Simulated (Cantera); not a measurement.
What does this Cantera script print?

```python
import numpy as np
import cantera as ct

gas_names = """
    O2 H2O
""".split()
cond_names = """
    Fe(c) FeO(s) FeO(L) Fe2O3(s) Fe3O4(s)
""".split()


# ... load() reads the species with a 1 bar reference pressure and builds the phases ...
species = {s.name: s for s in load("nasa_gas.yaml", gas_names) + load("nasa_condensed.yaml", cond_names)}
T = 1650
g = {n: (s.thermo.h(T) - T * s.thermo.s(T)) / (ct.gas_constant * T * np.log(10)) for n, s in species.items()}
valid = cond_names  # the entries whose range holds T


def stable(la, lb):
    # potentials (over RT ln 10) of the two non-metals from log10 p(O2) and log10 p(H2O) in bar
    mu = {}
    mu["O"] = (g["O2"] + la) / 2
    mu["H"] = (g["H2O"] + lb - 1 * mu["O"]) / 2
    cost = {}
    for n in valid:
        c = species[n].composition
        cost[n] = (g[n] - sum(c.get(e, 0) * m for e, m in mu.items())) / c["Fe"]
    return min(cost, key=cost.get)


results = []
for lb in [0, -0.9, -1.8, -2.7, -3.6, -4.4, -5.3, -6.2, -7.1, -8]:
    row = [stable(la, lb) for la in [-17, -15.9, -14.9, -13.8, -12.8, -11.7, -10.6, -9.6, -8.5, -7.4, -6.4, -5.3, -4.2, -3.2, -2.1, -1.1, 0]]
    results.append(row)
    print(f"{lb:6.1f}  " + " ".join(f"{valid.index(n):x}" for n in row))
print("key: " + ", ".join(f"{i:x} {n}" for i, n in enumerate(valid)))
```

It prints:

```
   0.0  0 0 0 0 0 0 0 2 2 2 2 4 4 4 4 4 3
  -0.9  0 0 0 0 0 0 0 2 2 2 2 4 4 4 4 4 3
  -1.8  0 0 0 0 0 0 0 2 2 2 2 4 4 4 4 4 3
  -2.7  0 0 0 0 0 0 0 2 2 2 2 4 4 4 4 4 3
  -3.6  0 0 0 0 0 0 0 2 2 2 2 4 4 4 4 4 3
  -4.4  0 0 0 0 0 0 0 2 2 2 2 4 4 4 4 4 3
  -5.3  0 0 0 0 0 0 0 2 2 2 2 4 4 4 4 4 3
  -6.2  0 0 0 0 0 0 0 2 2 2 2 4 4 4 4 4 3
  -7.1  0 0 0 0 0 0 0 2 2 2 2 4 4 4 4 4 3
  -8.0  0 0 0 0 0 0 0 2 2 2 2 4 4 4 4 4 3
key: 0 Fe(c), 1 FeO(s), 2 FeO(L), 3 Fe2O3(s), 4 Fe3O4(s)
```

Cantera with NASA thermochemical tables; ideal gases at 1 bar, condensed phases pure. FeO: taken at fixed stoichiometry. Part of the grid cannot be reached: there another gas would pass 10 bar, or a non-metal would condense.
